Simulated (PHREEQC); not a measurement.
0.032 mol of Pyrite (FeS2) reacts with 1 kg of water holding 0.02 mol NaCl at 25 °C by the database's rate law, with log area 0.7 (m² per mol), exponents 0.67, 0.5 (O2) and -0.11 (H+). Oxygen is held at 0.21 atm. No CO2 enters from the air. The run lets Fe(OH)3(a), Halite precipitate or redissolve, and no other solid.

Base run: PHREEQC, ion-association model, phreeqc.dat. Each further column changes one thing. The table gives pH.

```csv
time (s),base,surface area ten times larger
25000,5.28,4.39
75000,4.85,4.00
125000,4.65,3.82
175000,4.53,3.72
225000,4.43,3.64
250000,4.39,3.61
300000,4.33,3.56
350000,4.27,3.51
400000,4.22,3.47
```
